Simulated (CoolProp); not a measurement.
A single-stage vapour-compression cycle with the fluid: evaporating at 222.15 K (dew point), condensing at 264.15 K (bubble point), superheat 8 K, subcooling 2 K, compressor efficiency 0.65, no pressure losses. The same conditions are run with several fluids, on thermodynamics alone (safety and materials aside).

The numbers come from the reference Helmholtz-energy equation of state of each fluid (R13: Platzer 1990; R22: Kamei 1995; CH3F (R41): Lemmon 2006; 1-butene: Lemmon 2005; CH2F2 (R32): Tillner-Roth 1997; R115: Lemmon 2016) in CoolProp. The equations of Platzer and Polt are older, rougher fits.

| fluid | cooling COP | pressure ratio | discharge temperature (K) | refrigerating effect (kJ/kg) | volumetric capacity (kJ/m³) |
|---|---|---|---|---|---|
| R13 | [?] | 3.86 | 302.4 | 96.4 | 2340 |
| R22 | 2.92 | 6.00 | 341.5 | 200 | 567 |
| CH3F (R41) | 2.71 | 4.25 | 356.6 | 366 | 2650 |
| 1-butene | 3.01 | 7.76 | [?] | 359 | 124 |
| CH2F2 (R32) | 2.82 | 5.76 | 369.5 | 323 | [?] |
| R115 | [?] | 5.67 | [?] | 96.6 | 463 |

Question: Fill in the missing entries.

Answer: 
- R13, cooling COP: 2.63
- 1-butene, discharge temperature (K): 315.5
- CH2F2 (R32), volumetric capacity (kJ/m³): 953
- R115, cooling COP: 2.84
- R115, discharge temperature (K): 285.9
